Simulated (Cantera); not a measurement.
What does this Cantera script print?

```python
import numpy as np
import cantera as ct

gas_names = [...]  # 148 gases of nasa_gas.yaml made of Al, C, H, N, O
cond_names = """
    AL(cr) AL(L) ALN(s) AL2O3(a) AL2O3(L) C(gr) C6H6(L) C7H8(L) C8H18(L),n-octa H2O(s) H2O(L)
""".split()


# ... load() reads the species with a 1 bar reference pressure and builds the phases ...
atoms = {
    'Al(CH3)3': {'AL': 1, 'C': 3, 'H': 9},
    'O2': {'O': 2},
    'N2': {'N': 2},
}
top_T = {'ALN(s)': 2750, 'C(gr)': 4500}  # K; cautious upper limits of use, not melting points


# ... equilibrate(T, P, feed) seeds the gas with the atoms and calls Mixture.equilibrate('TP', solver="vcs", rtol=1e-11, max_steps=5000) ...
results = []
feed = {'Al(CH3)3': 1, 'O2': 1.9, 'N2': 1000}  # mol
for P in [10, 32, 100, 320, 1000, 3200, 10000, 32000, 100000]:
    for T in [848, 923, 998, 1073, 1148, 1223, 1298, 1373, 1448, 1523, 1598, 1673, 1748]:
        mix = equilibrate(T, P, feed)
        results.append((T, P, feed, dict(zip(mix.species_names, mix.species_moles))))

for T, P, feed, n in results:
    print(f"{T:7g} {P:10.4g}  " + (" + ".join(c for c in cond_names if n.get(c, 0) > 1e-12) or "gas only"))
```

Output:

```
    848         10  AL2O3(a) + C(gr)
    923         10  AL2O3(a) + C(gr)
    998         10  AL2O3(a) + C(gr)
   1073         10  ALN(s) + AL2O3(a)
   1148         10  ALN(s) + AL2O3(a)
   1223         10  ALN(s) + AL2O3(a)
   1298         10  ALN(s) + AL2O3(a)
   1373         10  ALN(s) + AL2O3(a)
   1448         10  ALN(s) + AL2O3(a)
   1523         10  ALN(s) + AL2O3(a)
   1598         10  AL2O3(a)
   1673         10  AL2O3(a)
   1748         10  AL2O3(a)
    848         32  AL2O3(a) + C(gr)
    923         32  AL2O3(a) + C(gr)
    998         32  AL2O3(a) + C(gr)
   1073         32  AL2O3(a) + C(gr)
   1148         32  ALN(s) + AL2O3(a)
   1223         32  ALN(s) + AL2O3(a)
   1298         32  ALN(s) + AL2O3(a)
   1373         32  ALN(s) + AL2O3(a)
   1448         32  ALN(s) + AL2O3(a)
   1523         32  ALN(s) + AL2O3(a)
   1598         32  ALN(s) + AL2O3(a)
   1673         32  AL2O3(a)
   1748         32  AL2O3(a)
    848        100  AL2O3(a) + C(gr)
    923        100  AL2O3(a) + C(gr)
    998        100  AL2O3(a) + C(gr)
   1073        100  AL2O3(a) + C(gr)
   1148        100  ALN(s) + AL2O3(a)
   1223        100  ALN(s) + AL2O3(a)
   1298        100  ALN(s) + AL2O3(a)
   1373        100  ALN(s) + AL2O3(a)
   1448        100  ALN(s) + AL2O3(a)
   1523        100  ALN(s) + AL2O3(a)
   1598        100  ALN(s) + AL2O3(a)
   1673        100  AL2O3(a)
   1748        100  AL2O3(a)
    848        320  AL2O3(a) + C(gr)
    923        320  AL2O3(a) + C(gr)
    998        320  AL2O3(a) + C(gr)
   1073        320  AL2O3(a) + C(gr)
   1148        320  ALN(s) + AL2O3(a) + C(gr)
   1223        320  ALN(s) + AL2O3(a)
   1298        320  ALN(s) + AL2O3(a)
   1373        320  ALN(s) + AL2O3(a)
   1448        320  ALN(s) + AL2O3(a)
   1523        320  ALN(s) + AL2O3(a)
   1598        320  ALN(s) + AL2O3(a)
   1673        320  ALN(s) + AL2O3(a)
   1748        320  AL2O3(a)
    848       1000  AL2O3(a) + C(gr)
    923       1000  AL2O3(a) + C(gr)
    998       1000  AL2O3(a) + C(gr)
   1073       1000  AL2O3(a) + C(gr)
   1148       1000  AL2O3(a) + C(gr)
   1223       1000  ALN(s) + AL2O3(a)
   1298       1000  ALN(s) + AL2O3(a)
   1373       1000  ALN(s) + AL2O3(a)
   1448       1000  ALN(s) + AL2O3(a)
   1523       1000  ALN(s) + AL2O3(a)
   1598       1000  ALN(s) + AL2O3(a)
   1673       1000  ALN(s) + AL2O3(a)
   1748       1000  ALN(s) + AL2O3(a)
    848       3200  AL2O3(a) + C(gr)
    923       3200  AL2O3(a) + C(gr)
    998       3200  AL2O3(a) + C(gr)
   1073       3200  AL2O3(a) + C(gr)
   1148       3200  AL2O3(a) + C(gr)
   1223       3200  AL2O3(a) + C(gr)
   1298       3200  ALN(s) + AL2O3(a)
   1373       3200  ALN(s) + AL2O3(a)
   1448       3200  ALN(s) + AL2O3(a)
   1523       3200  ALN(s) + AL2O3(a)
   1598       3200  ALN(s) + AL2O3(a)
   1673       3200  ALN(s) + AL2O3(a)
   1748       3200  ALN(s) + AL2O3(a)
    848      1e+04  AL2O3(a) + C(gr)
    923      1e+04  AL2O3(a) + C(gr)
    998      1e+04  AL2O3(a) + C(gr)
   1073      1e+04  AL2O3(a) + C(gr)
   1148      1e+04  AL2O3(a) + C(gr)
   1223      1e+04  AL2O3(a) + C(gr)
   1298      1e+04  ALN(s) + AL2O3(a)
   1373      1e+04  ALN(s) + AL2O3(a)
   1448      1e+04  ALN(s) + AL2O3(a)
   1523      1e+04  ALN(s) + AL2O3(a)
   1598      1e+04  ALN(s) + AL2O3(a)
   1673      1e+04  ALN(s) + AL2O3(a)
   1748      1e+04  ALN(s) + AL2O3(a)
    848    3.2e+04  AL2O3(a) + C(gr)
    923    3.2e+04  AL2O3(a) + C(gr)
    998    3.2e+04  AL2O3(a) + C(gr)
   1073    3.2e+04  AL2O3(a) + C(gr)
   1148    3.2e+04  AL2O3(a) + C(gr)
   1223    3.2e+04  AL2O3(a) + C(gr)
   1298    3.2e+04  AL2O3(a) + C(gr)
   1373    3.2e+04  ALN(s) + AL2O3(a)
   1448    3.2e+04  ALN(s) + AL2O3(a)
   1523    3.2e+04  ALN(s) + AL2O3(a)
   1598    3.2e+04  ALN(s) + AL2O3(a)
   1673    3.2e+04  ALN(s) + AL2O3(a)
   1748    3.2e+04  ALN(s) + AL2O3(a)
    848      1e+05  AL2O3(a) + C(gr)
    923      1e+05  AL2O3(a) + C(gr)
    998      1e+05  AL2O3(a) + C(gr)
   1073      1e+05  AL2O3(a) + C(gr)
   1148      1e+05  AL2O3(a) + C(gr)
   1223      1e+05  AL2O3(a) + C(gr)
   1298      1e+05  AL2O3(a) + C(gr)
   1373      1e+05  ALN(s) + AL2O3(a) + C(gr)
   1448      1e+05  ALN(s) + AL2O3(a)
   1523      1e+05  ALN(s) + AL2O3(a)
   1598      1e+05  ALN(s) + AL2O3(a)
   1673      1e+05  ALN(s) + AL2O3(a)
   1748      1e+05  ALN(s) + AL2O3(a)
```

Equilibrium computed with Cantera from the NASA thermochemical tables; the gas is ideal and each condensed phase is pure. The feed counts by its element totals alone. Mutual solubility and eutectic melting of coexisting phases are not modelled.
